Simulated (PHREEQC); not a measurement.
PHREEQC input (Pitzer model, pitzer.dat):

```
SOLUTION 1
  temp 25
  units mol/kgw
  pH 7 charge
  Cl 0.02112
  K 0.00012
END
```

Output (species under 1e-12 mol/kgw left out):

```
Initial solution 1.

-----------------------------Solution composition------------------------------

	Elements           Molality       Moles

	Cl                2.112e-02   2.112e-02
	K                 1.200e-04   1.200e-04

----------------------------Description of solution----------------------------

                                       pH  =   1.733      Charge balance
                                       pe  =   4.000
    Specific Conductance (µS/cm,  25°C)  = 8128
                        Density (g/cm³)  =   0.99743
                               Volume (L)  =   1.00335
                        Activity of water  =   0.999
                 Ionic strength (mol/kgw)  =   2.112e-02
                       Mass of water (kg)  =   1.000e+00
                 Total alkalinity (eq/kg)  =  -2.100e-02
                       Temperature (°C)  =  25.00
                  Electrical balance (eq)  =  -1.421e-15
 Percent error, 100*(Cat-|An|)/(Cat+|An|)  =  -0.00
                               Iterations  =  12
                         Gamma iterations  =   3
                      Osmotic coefficient  =   0.95994
                         Density of water  =   0.99704
                                  Total H  = 1.110334e+02
                                  Total O  = 5.550622e+01

----------------------------Distribution of species----------------------------

                                                    MacInnes  MacInnes
                                MacInnes       Log       Log       Log    mole V
   Species          Molality    Activity  Molality  Activity     Gamma  cm³/mol

   H+              2.100e-02   1.848e-02    -1.678    -1.733    -0.056      0.00
   H2O             5.551e+01   9.993e-01     1.744    -0.000     0.000     18.07
Cl            2.112e-02
   Cl-             2.112e-02   1.829e-02    -1.675    -1.738    -0.063     18.18
K             1.200e-04
   K+              1.200e-04   1.047e-04    -3.921    -3.980    -0.059      9.11

------------------------------Saturation indices-------------------------------

  Phase               SI** log IAP   log K(298 K,   1 atm)

  H2O(g)           -1.50     -0.00    1.50  H2O
  Sylvite          -6.62     -5.72    0.90  KCl

**For a gas, SI = log10(fugacity). Fugacity = pressure * phi / 1 atm.
  For ideal gases, phi = 1.
```

This is a speciation only: nothing precipitates in the calculation. Rows of some solids may be left out of the saturation table. The pe isn't typed and stays at its default of 4, so the indices of metals, sulfur and redox gases mean little.
